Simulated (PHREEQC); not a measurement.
Dissolve 0.022 mol Na2S, 0.0345 mol NaCl and 0.00015 mol NaAsO2 per kg of water at 20 °C. Closed to the air; pH follows from the charge balance.

The numbers come from PHREEQC with the ion-association model, wateq4f.dat.

```
Property                   Value
----------------  --------------
pH                         12.28
ionic strength    0.0839 mol/kgw
total alkalinity     44.1 meq/kg
```

```tsv
species	molality	activity	log γ
Na+	0.0786	0.0625	-0.100
Cl-	0.0345	0.0269	-0.109
OH-	0.0167	0.0130	-0.110
HS-	0.0167	0.0129	-0.110
S-2	0.00529	0.00212	-0.397
H2AsO3-	0.000137	0.000109	-0.101
AsS(OH)(HS)-	1.17e-5	9.30e-6	-0.099
HAsO3-2	8.48e-7	3.35e-7	-0.404
H3AsO3	9.51e-8	9.69e-8	0.008
H2S	6.78e-8	6.91e-8	0.008
```

Precipitation was switched off in this run. With this much S-2 the pH rests on the database's HS-/S-2 constant; if that pK is higher, the solution is more alkaline. The database's pK near 12.9 for HS-/S-2 is now thought far too low, so its S-2 is overstated. The polysulfide entries of wateq4f.dat were taken out for this run.
